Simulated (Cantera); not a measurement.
Cantera with NASA thermochemical tables; ideal gases at 1 bar, condensed phases pure. Values are per mole of reaction as written; species without (g) are pure solids or liquids, kept so even where they would boil at 1 bar.

4 O3(g) + 6 K(g) + 3 S → 3 K2SO4

| T (K) | ΔH° (kJ) | ΔS° (J/K) | ΔG° (kJ) | log10 K | condensed phases |
|---|---|---|---|---|---|
| 300 | -5414.4 | -1487.5 | -4968.1 | 865.01 | S(s), K2SO4(s) |
| 725 | -5390.9 | -1447.3 | -4341.7 | 312.80 | S(l), K2SO4(s) |
| 775 | ? | ? | ? | ? | S(l), K2SO4(s) |
| 825 | -5375.1 | -1426.9 | -4197.9 | 265.79 | S(l), K2SO4(s) |
| 875 | -5342.1 | -1388.2 | -4127.4 | 246.39 | S(l), K2SO4(s) |
| 925 | ? | ? | ? | ? | S(l), K2SO4(s) |
| 975 | -5330.0 | -1375.2 | -3989.2 | 213.71 | S(l), K2SO4(s) |
| 1025 | ? | ? | ? | ? | S(l), K2SO4(s) |
| 1075 | -5315.0 | -1360.5 | -3852.4 | 187.19 | S(l), K2SO4(s) |

Task: What belongs in the gaps?

Result: 
- 775, ΔH° (kJ): -5383.4
- 775, ΔS° (J/K): -1437.2
- 775, ΔG° (kJ): -4269.5
- 775, log10 K: 287.76
- 925, ΔH° (kJ): -5336.3
- 925, ΔS° (J/K): -1381.8
- 925, ΔG° (kJ): -4058.1
- 925, log10 K: 229.16
- 1025, ΔH° (kJ): -5322.9
- 1025, ΔS° (J/K): -1368.1
- 1025, ΔG° (kJ): -3920.6
- 1025, log10 K: 199.79
